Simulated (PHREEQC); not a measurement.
0.054 g of hydrous ferric oxide (600 m²/g; 0.2 weak and 0.005 strong sites per Fe, Dzombak-Morel constants, diffuse double layer) in 1 kg of water with 0.001 mol/kgw of an inert sodium salt and 1.8e-05 mol/kgw CdCl2, at 25 °C; the pH is set by adding NaOH or the inert anion's acid. O2 is buffered at 0.21 atm. The system is closed to CO2. Nothing may precipitate in this run.

All values are PHREEQC results (ion-association model, wateq4f.dat), not measurements.

Question: Predict Cd sorbed (%), surface charge σ (C/m²), surface potential ψ (mV) at pH = 4, 5.5, 6.5, 10.5.

Answer: 
```tsv
pH	Cd sorbed (%)	surface charge σ (C/m²)	surface potential ψ (mV)
4	0.0	0.119	210
5.5	0.6	0.032	145
6.5	12.8	0.011	94
10.5	100.0	-0.021	-116
```

Complexes and solids missing from the database can't appear.
